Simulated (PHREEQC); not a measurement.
PHREEQC input (ion-association model, phreeqc.dat):

```
SOLUTION 1
  temp 20
  units mol/kgw
  pH 7 charge
  Cl 0.00012
  K 0.00012
END
```

Output (species under 1e-12 mol/kgw left out):

```
Initial solution 1.

-----------------------------Solution composition------------------------------

	Elements           Molality       Moles

	Cl                1.200e-04   1.200e-04
	K                 1.200e-04   1.200e-04

----------------------------Description of solution----------------------------

                                       pH  =   7.082      Charge balance
                                       pe  =   4.000
    Specific Conductance (µS/cm,  20°C)  = 15
                        Density (g/cm³)  =   0.99821
                               Volume (L)  =   1.00180
                        Activity of water  =   1.000
                 Ionic strength (mol/kgw)  =   1.201e-04
                       Mass of water (kg)  =   1.000e+00
                 Total alkalinity (eq/kg)  =   7.359e-21
                       Temperature (°C)  =  20.00
                  Electrical balance (eq)  =  -1.003e-20
 Percent error, 100*(Cat-|An|)/(Cat+|An|)  =  -0.00
                               Iterations  =   3
                                  Total H  = 1.110124e+02
                                  Total O  = 5.550622e+01

----------------------------Distribution of species----------------------------

                                               Log       Log       Log    mole V
   Species          Molality    Activity  Molality  Activity     Gamma  cm³/mol

   OH-             8.378e-08   8.273e-08    -7.077    -7.082    -0.005     -4.35
   H+              8.378e-08   8.275e-08    -7.077    -7.082    -0.005      0.00
   H2O             5.551e+01   1.000e+00     1.744    -0.000     0.000     18.05
Cl            1.200e-04
   Cl-             1.200e-04   1.185e-04    -3.921    -3.926    -0.005     17.89
K             1.200e-04
   K+              1.200e-04   1.185e-04    -3.921    -3.926    -0.005      8.82

------------------------------Saturation indices-------------------------------

  Phase               SI** log IAP   log K(293 K,   1 atm)

  H2(g)           -22.20    -25.29   -3.09  H2
  H2O(g)           -1.63     -0.00    1.63  H2O
  O2(g)           -40.58    -43.44   -2.85  O2
  Sylvite          -8.73     -7.85    0.87  KCl

**For a gas, SI = log10(fugacity). Fugacity = pressure * phi / 1 atm.
  For ideal gases, phi = 1.
```

This is a speciation only: nothing precipitates in the calculation. Rows of some solids may be left out of the saturation table. The pe isn't typed and stays at its default of 4, so the indices of metals, sulfur and redox gases mean little.
